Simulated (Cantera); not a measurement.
An adiabatic, constant-volume homogeneous reactor starts with 0.592 % C2H4, 10.8 % O2, 88.6 % N2, at 1175 K and 1.00 bar.

Computed with Cantera and GRI-Mech 3.0 (53 species, 325 reactions). GRI-Mech 3.0 was tuned for natural gas; its chemistry of ethylene as a main component is partial and can be far from experiment.

Question: Predict: time of steepest temperature rise; temperature at 1.00 s; equilibrium temperature; x(O2) at 1.00 s; x(H2O) at 1.00 s; x(NO2) at 1.00 s.

Answer: 
```
Item                                                                 Value
---------------------------------  ---------------------------------------
time of steepest temperature rise                                 0.918 ms
temperature at 1.00 s                                               1472 K
equilibrium temperature                                             1469 K
x(O2) at 1.00 s                      0.0902 (gas-phase equilibrium 0.0899)
x(H2O) at 1.00 s                     0.0118 (gas-phase equilibrium 0.0118)
x(NO2) at 1.00 s                   2.62e-9 (gas-phase equilibrium 3.14e-6)
```
